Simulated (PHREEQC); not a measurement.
# Leach liquor: an equilibrium model

A solution holds 0.17 mol/kgw HCl, 4.9e-05 mol/kgw ZnSO4 and 0.0048 mol/kgw MgSO4, at 25 °C. Closed to the air; pH follows from the charge balance.

Computed with PHREEQC (ion-association model, wateq4f.dat).

Each row changes one thing in this solution. Precipitation was switched off in this run.

```
case                                                pH  ionic strength (mol/kgw)  HSO4- (mol/kgw)  SO4-2 (mol/kgw)  MgSO4 (mol/kgw)  SI of Epsomite (MgSO4:7H2O)  SI of Brucite (Mg(OH)2)
------------------------------------------------  ----  ------------------------  ---------------  ---------------  ---------------  ---------------------------  -----------------------
as made                                           0.88                     0.181          0.00401         0.000752          8.49e-5                        -4.30                   -17.87
ZnSO4 replaced by (NH4)2SO4 at the same molality  0.88                     0.181          0.00401         0.000753          8.50e-5                        -4.30                   -17.87
HCl from 0.17 to 0.187 mol/kgw                    0.84                     0.198          0.00406         0.000711          7.60e-5                        -4.35                        ?
HCl left out                                      6.71                    0.0145          4.85e-8          0.00363          0.00120                            ?                    -6.07
diluted 5-fold with water                         1.54                    0.0366         0.000596         0.000353          2.03e-5                        -4.92                   -17.07
MgSO4 from 0.0048 to 0.0072 mol/kgw               0.88                     0.186          0.00593          0.00113         0.000187                        -3.96                   -17.69
temperature from 25 to 15 °C                      0.87                     0.181          0.00388                ?          7.90e-5                        -4.14                   -18.56
temperature from 25 to 65 °C                      0.88                     0.180          0.00443         0.000334          7.95e-5                        -4.97                   -15.54
MgSO4 from 0.0048 to 0.024 mol/kgw                0.92                     0.222           0.0182          0.00399          0.00185                        -2.96                   -17.14
```

### Question
Complete the blanks.

### Answer

- HCl from 0.17 to 0.187 mol/kgw, SI of Brucite (Mg(OH)2): -17.96
- HCl left out, SI of Epsomite (MgSO4:7H2O): -3.15
- temperature from 25 to 15 °C, SO4-2 (mol/kgw): 0.000884

Complexes and solids missing from the database can't appear. Constants without temperature data keep their 25 °C values here.
